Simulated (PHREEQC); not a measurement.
PHREEQC input (ion-association model, phreeqc.dat):

```
SOLUTION 1
  temp 25
  units mol/kgw
  pH 7 charge
  S(6) 0.25
  Cu(2) 0.25
  Cl 0.022
END
```

Output (species under 1e-08 mol/kgw left out):

```
Initial solution 1.

-----------------------------Solution composition------------------------------

	Elements           Molality       Moles

	Cl                2.200e-02   2.200e-02
	Cu(2)             2.500e-01   2.500e-01
	S(6)              2.500e-01   2.500e-01

----------------------------Description of solution----------------------------

                                       pH  =   2.291      Charge balance
                                       pe  =   4.000
    Specific Conductance (µS/cm,  25°C)  = 19030
                        Density (g/cm³)  =   1.03618
                               Volume (L)  =   1.00437
                        Activity of water  =   0.993
                 Ionic strength (mol/kgw)  =   4.817e-01
                       Mass of water (kg)  =   1.000e+00
                 Total alkalinity (eq/kg)  =  -2.200e-02
                       Temperature (°C)  =  25.00
                  Electrical balance (eq)  =  -1.237e-11
 Percent error, 100*(Cat-|An|)/(Cat+|An|)  =  -0.00
                               Iterations  =   8
                                  Total H  = 1.110344e+02
                                  Total O  = 5.650622e+01

----------------------------Distribution of species----------------------------

                                               Log       Log       Log    mole V
   Species          Molality    Activity  Molality  Activity     Gamma  cm³/mol

   H+              6.685e-03   5.118e-03    -2.175    -2.291    -0.116      0.00
   H2O             5.551e+01   9.932e-01     1.744    -0.003     0.000     18.07
Cl            2.200e-02
   Cl-             2.031e-02   1.325e-02    -1.692    -1.878    -0.186     18.68
   CuCl+           1.678e-03   1.096e-03    -2.775    -2.960    -0.185      1.60
   CuCl2           6.977e-06   7.795e-06    -5.156    -5.108     0.048     31.02
Cu(2)         2.500e-01
   CuSO4           1.266e-01   1.414e-01    -0.898    -0.850     0.048     13.09
   Cu+2            1.218e-01   3.073e-02    -0.915    -1.512    -0.598    -25.45
   CuCl+           1.678e-03   1.096e-03    -2.775    -2.960    -0.185      1.60
   CuCl2           6.977e-06   7.795e-06    -5.156    -5.108     0.048     31.02
   CuOH+           9.132e-08   5.962e-08    -7.039    -7.225    -0.185     (0)
S(6)          2.500e-01
   CuSO4           1.266e-01   1.414e-01    -0.898    -0.850     0.048     13.09
   SO4-2           1.081e-01   2.254e-02    -0.966    -1.647    -0.681     17.01
   HSO4-           1.531e-02   1.122e-02    -1.815    -1.950    -0.135     40.86

------------------------------Saturation indices-------------------------------

  Phase               SI** log IAP   log K(298 K,   1 atm)

  H2(g)           -12.63    -15.73   -3.10  H2
  H2O(g)           -1.51     -0.00    1.50  H2O
  O2(g)           -58.03    -60.92   -2.89  O2

**For a gas, SI = log10(fugacity). Fugacity = pressure * phi / 1 atm.
  For ideal gases, phi = 1.
```

No solid was allowed to form. Rows of some solids may be left out of the saturation table. The pe isn't typed and stays at its default of 4, so the indices of metals, sulfur and redox gases mean little.
